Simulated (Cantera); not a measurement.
## Silicon oxide and oxynitride deposition: HMDSO + NO + N2 + O2

Feed: 1 mol HMDSO, 12 mol NO, 8 mol N2, 0.63 mol O2.

Cantera equilibrium calculation (NASA polynomials, part measured and part estimated; ideal gas, pure solids and liquids). Candidate condensed phases: C, C6H6, C7H8, C8H18, H2O, Si, SiC, SiO2, Si2N2O, Si3N4; 151 gas species. The feed counts by its element totals alone. Rates play no part.

Task: Map the stable condensed phases over T = 623, 648, 673, 698, 723, 748, 773, 798, 823 K and P in Pa = 5, 13, 36, 98, 260, 710, 1900, 5100, 14000, 37000, 100000.

Result: 
```
T in K \ P in Pa
              5     13     36     98    260    710   1900   5100  14000  37000 100000
    823       A      A      A      A      A      A      A      A      A      B      B
    798       A      A      A      A      A      A      A      A      B      B      B
    773       A      A      A      A      A      A      A      B      B      B      B
    748       A      A      A      A      A      A      B      B      B      B      B
    723       A      A      A      A      A      A      B      B      B      B      B
    698       A      A      A      A      A      B      B      B      B      B      B
    673       A      A      A      A      B      B      B      B      B      B      B
    648       A      A      A      B      B      B      B      B      B      B      B
    623       A      B      B      B      B      B      B      B      B      B      B
```
A: SiO2; B: C + SiO2.
